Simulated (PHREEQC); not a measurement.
Dissolve 0.05 mol/kgw HF, 3.7e-05 mol/kgw (CH3)4NF and 0.002 mol/kgw H4SiO4 at 25 °C. It is in equilibrium with CO2 at log p = -3.4 (atm). Otherwise closed; pH follows from the charge balance.

Model: ion-association model, phreeqc.dat, run in PHREEQC.

Q: Give the saturation index SI = log(IAP/K) of Chalcedony (SiO2), Quartz (SiO2), before anything precipitates. Which could form?

A: Chalcedony -5.90; Quartz -5.47. All of them are undersaturated. (pH 2.14.)

(CH3)4N+ isn't in the database: it is added as a free cation with an ion size of 4 Å. SiF6-2 is the database's only silicon fluoride.

A positive SI says that a solid can form, not how fast.
